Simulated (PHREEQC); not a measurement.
Predominance of Cd at 25 °C: total Cd 0.0004 mol/kgw, in an inert sodium salt; pH is set by adding NaOH or an inert acid, and the ionic strength runs from 0.012 to 0.54 mol/kgw over the map. No CO2 enters from the air. The second axis is log10 of total C(4) in mol/kgw; Cd is present as Cd, under 0.21 atm of O2. Only these solids could form: Cd(OH)2, Otavite.  Each point names the form that holds most of the Cd.

All values are PHREEQC results (ion-association model, wateq4f.dat), not measurements.

Question: Which form predominates at each of these points? (1) pH 10.19, log total C(4) -3; (2) pH 12.44, log total C(4) -2.67; (3) pH 13, log total C(4) -5; (4) pH 4.56, log total C(4) -2.33; (5) pH 7.38, log total C(4) -4.33; (6) pH 9.62, log total C(4) -1.

Answer: (1) Otavite (solid); (2) Cd(OH)2 (solid); (3) Cd(OH)2 (solid); (4) Cd+2; (5) Cd+2; (6) Otavite (solid).

Phases and species missing from the database can't appear, and slow reactions may keep a real system off this map.
